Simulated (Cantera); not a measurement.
Input (Python, Cantera) and output of one run.

```python
import numpy as np
import cantera as ct

gas_names = """
    C CCL CCL2 CCL3 CCL4 CH CHCL CHCL3 CH2 CH2CL2 CH3 CH3CL CH4 C2 C2CL2 C2CL4 C2CL6 C2H C2HCL
    C2H2,acetylene C2H2,vinylidene C2H3,vinyl C2H4 C2H5 C2H6 C3 C3H3,propargyl C3H4,allene C3H4,propyne
    C3H4,cyclo- C3H5,allyl C3H6,propylene C3H6,cyclo- C3H7,n-propyl C3H7,i-propyl C3H8 C4 C4H2
    C4H4,1,3-cyclo- C4H6,butadiene C4H6,2-butyne C4H6,cyclo- C4H8,1-butene C4H8,cis2-buten
    C4H8,tr2-butene C4H8,isobutene C4H8,cyclo- C4H9,n-butyl C4H9,i-butyl C4H9,s-butyl C4H9,t-butyl
    C4H10,isobutane C4H10,n-butane C5 C5H6,1,3cyclo- C5H8,cyclo- C5H10,1-pentene C5H10,cyclo-
    C5H11,pentyl C5H11,t-pentyl C5H12,n-pentane C5H12,i-pentane CH3C(CH3)2CH3 C6H2 C6H5,phenyl C6H6
    C6H10,cyclo- C6H12,1-hexene C6H12,cyclo- C6H13,n-hexyl C7H7,benzyl C7H8 C7H14,1-heptene
    C7H15,n-heptyl C7H16,n-heptane C8H8,styrene C8H10,ethylbenz C8H16,1-octene C8H17,n-octyl
    C8H18,isooctane C8H18,n-octane C9H19,n-nonyl C10H8,naphthale C10H21,n-decyl C12H9,o-bipheny
    C12H10,bipheny CL CL2 H HCL H2
""".split()
cond_names = """
    C(gr) C6H6(L) C7H8(L) C8H18(L),n-octa
""".split()


def load(file, names, dense=False):
    # The tables refer to 1 bar. Condensed volumes are neglected.
    table = {s.name: s for s in ct.Species.list_from_file(file)}
    out = []
    for n in names:
        d = dict(table[n].input_data)
        d["thermo"] = dict(d["thermo"], **{"reference-pressure": 1e5})
        if dense:
            d["equation-of-state"] = {"model": "constant-volume", "density": "1e6 g/cm^3"}
        out.append(ct.Species.from_dict(d))
    return out


gas = ct.Solution(thermo="ideal-gas", species=load("nasa_gas.yaml", gas_names))
cond = {s.name: ct.Solution(thermo="fixed-stoichiometry", species=[s], name=s.name)
        for s in load("nasa_condensed.yaml", cond_names, dense=True)}
atoms = {
    'CH3Cl': {'C': 1, 'H': 3, 'CL': 1},
}
top_T = {'C(gr)': 4500}  # K; cautious upper limits of use, not melting points


def equilibrate(T, P, feed):
    n = {}
    for name, mol in feed.items():
        for a, k in atoms[name].items():
            n[a] = n.get(a, 0.0) + k * mol
    gas.TPX = T, P, n
    mass = sum(n.values()) * gas.mean_molecular_weight
    gas.equilibrate("TP")
    valid = [c for c in cond.values() if c.min_temp <= T <= top_T.get(c.name, c.max_temp)]
    mix = ct.Mixture([(gas, mass / gas.mean_molecular_weight)] + [(c, 0.0) for c in valid])
    mix.T, mix.P = T, P
    mix.equilibrate("TP", solver="vcs", rtol=1e-11, max_steps=5000)
    return mix


results = []
feed = {'CH3Cl': 1}  # mol
T = 3475  # K
P = 2300  # Pa
mix = equilibrate(T, P, feed)
results.append((T, P, feed, dict(zip(mix.species_names, mix.species_moles))))
x = sorted(zip(gas.X, gas.species_names), reverse=True)
print(f"T = {T:g} K  P = {P:g} Pa  gas = {mix.phase_moles(0):.4g} mol")
print("   x: " + "  ".join(f"{s} {v:.3e}" for v, s in x if v > 0.0001))
print("   condensed (mol): " + ("  ".join(f"{mix.phase(i).name} {mix.phase_moles(i):.4g}"
      for i in range(1, mix.n_phases) if mix.phase_moles(i) > 1e-12) or "none"))
```

Result:

```
T = 3475 K  P = 2300 Pa  gas = 4.257 mol
   x: H 6.248e-01  CL 2.196e-01  C3 4.995e-02  C 3.932e-02  H2 2.886e-02  C2 1.535e-02  HCL 1.527e-02  C2H 5.137e-03  C2H2,acetylene 7.733e-04  C5 4.162e-04  CH 2.319e-04  C4 1.998e-04
   condensed (mol): none
```

Cantera equilibrium calculation (NASA polynomials, part measured and part estimated; ideal gas, pure solids and liquids). The tables' values for CCl are old estimates; treat these amounts as uncertain.
